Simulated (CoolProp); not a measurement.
A single-stage vapour-compression cycle with isopentane: evaporating at 279.15 K (dew point), condensing at 316.15 K (bubble point), superheat 10 K, subcooling 2 K, compressor efficiency 0.85, no pressure losses. Each further row changes one setting.

Values from CoolProp's reference Helmholtz-energy equation of state, Lemmon 2006. It is a short technical equation, of lower accuracy than the large ones.

```tsv
case	cooling COP	pressure ratio	discharge temperature (K)	refrigerating effect (kJ/kg)	volumetric capacity (kJ/m³)
as stated	5.67	3.74	323.0	296	404
evaporating temperature 284.15 K	6.81	3.06	323.0	304	500
condensing temperature 311.15 K	6.71	3.20	318.8	308	420
subcooling 7 K	5.89	3.74	323.0	308	420
superheat 20 K	5.77	3.74	333.0	313	411
compressor efficiency 0.75	5.00	3.74	326.8	296	404
```
